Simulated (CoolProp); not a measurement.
A simple Rankine cycle with acetone: condensing at 289.15 K, boiler at 1.29 MPa, turbine inlet 549 K, turbine efficiency 0.7, pump efficiency 0.6, no recuperator. Each further row changes one setting.

Model: reference Helmholtz-energy equation of state, Lemmon 2006, in CoolProp. It is a short technical equation, of lower accuracy than the large ones.

```json
[
 {"case": "as stated", "thermal efficiency (%)": "19.5", "net work (kJ/kg)": "184", "heat in (kJ/kg)": "946", "turbine exit temperature (K)": "434.9", "volume ratio over the turbine": "54.2"},
 {"case": "condensing temperature 281.15 K", "thermal efficiency (%)": "20.6", "net work (kJ/kg)": "199", "heat in (kJ/kg)": "963", "turbine exit temperature (K)": "426.1", "volume ratio over the turbine": "77.9"},
 {"case": "boiler pressure 0.903 MPa", "thermal efficiency (%)": "18.2", "net work (kJ/kg)": "173", "heat in (kJ/kg)": "954", "turbine exit temperature (K)": "446.0", "volume ratio over the turbine": "37.8"},
 {"case": "turbine efficiency 0.6", "thermal efficiency (%)": "16.7", "net work (kJ/kg)": "158", "heat in (kJ/kg)": "946", "turbine exit temperature (K)": "450.4", "volume ratio over the turbine": "56.1"}
]
```
